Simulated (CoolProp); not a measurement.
A single-stage vapour-compression cycle with the fluid: evaporating at 307.15 K (dew point), condensing at 352.15 K (bubble point), superheat 8 K, subcooling 5 K, compressor efficiency 0.9, no pressure losses. The same conditions are run with several fluids, on thermodynamics alone (safety and materials aside).

The numbers come from the reference Helmholtz-energy equation of state of each fluid (n-perfluorobutane: Gao 2022; diethyl ether: Thol 2014; ethanol: Schroeder 2014; c-C4F8 (RC318): Platzer 1990; R365MFC: Lemmon 2016; R22: Kamei 1995) in CoolProp. The equations of Platzer and Polt are older, rougher fits.

Rank n-perfluorobutane, diethyl ether, ethanol, c-C4F8 (RC318), R365MFC, R22 by cooling COP, highest first.

ethanol (5.56), diethyl ether (5.24), R365MFC (5.14), R22 (4.38), c-C4F8 (RC318) (4.23), n-perfluorobutane (3.84)

```
fluid              pressure ratio  discharge temperature (K)  refrigerating effect (kJ/kg)  volumetric capacity (kJ/m³)
-----------------  --------------  -------------------------  ----------------------------  ---------------------------
n-perfluorobutane            3.20                      352.1                          43.5                         1570
diethyl ether                3.93                      352.2                           275                          808
ethanol                      7.96                      407.4                           815                          188
c-C4F8 (RC318)               3.18                      352.1                          58.9                         2090
R365MFC                      4.24                      352.2                           142                          670
R22                          2.72                      379.3                           124                         6610
```

The compression ends wet for: n-perfluorobutane; diethyl ether; c-C4F8 (RC318); R365MFC.
